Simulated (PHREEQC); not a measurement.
Predominance of Al at 25 °C: total Al 0.0004 mol/kgw, S(6) 0.022, in an inert sodium salt; pH is set by adding NaOH or an inert acid, and the ionic strength runs from 0.18 to 0.33 mol/kgw over the map. No CO2 enters from the air. The second axis is log10 of total F in mol/kgw; Al is present as Al, under 0.21 atm of O2. Solids allowed: Gibbsite, Basaluminite. Others were left out.  Each point names the form that holds most of the Al.

Computed with PHREEQC (ion-association model, wateq4f.dat).

```
log total F | pH from 4 to 13 in steps of 0.75
  -2.6 | 4 4 4 4 1 1 1 1 1 2 2 2 2
  -3.1 | 5 5 5 1 1 1 1 1 1 2 2 2 2
  -3.6 | 6 1 1 1 1 1 1 1 1 2 2 2 2
  -4.1 | 3 1 1 1 1 1 1 1 1 2 2 2 2
  -4.6 | 3 1 1 1 1 1 1 1 1 2 2 2 2
  -5.1 | 3 1 1 1 1 1 1 1 1 2 2 2 2
  -5.6 | 3 1 1 1 1 1 1 1 1 2 2 2 2
  -6.1 | 3 1 1 1 1 1 1 1 1 2 2 2 2
  -6.6 | 3 1 1 1 1 1 1 1 1 2 2 2 2
  -7.1 | 3 1 1 1 1 1 1 1 1 2 2 2 2
  -7.6 | 3 1 1 1 1 1 1 1 1 2 2 2 2
  -8.1 | 3 1 1 1 1 1 1 1 1 2 2 2 2
  -8.6 | 3 1 1 1 1 1 1 1 1 2 2 2 2
```

Key: 1 = Gibbsite (solid), 2 = Al(OH)4-, 3 = AlSO4+, 4 = AlF3 (aq), 5 = AlF2+, 6 = AlF+2.

Phases and species missing from the database can't appear, and slow reactions may keep a real system off this map. Fluoro complexes past AlF4- and FeF3 are missing from the database.
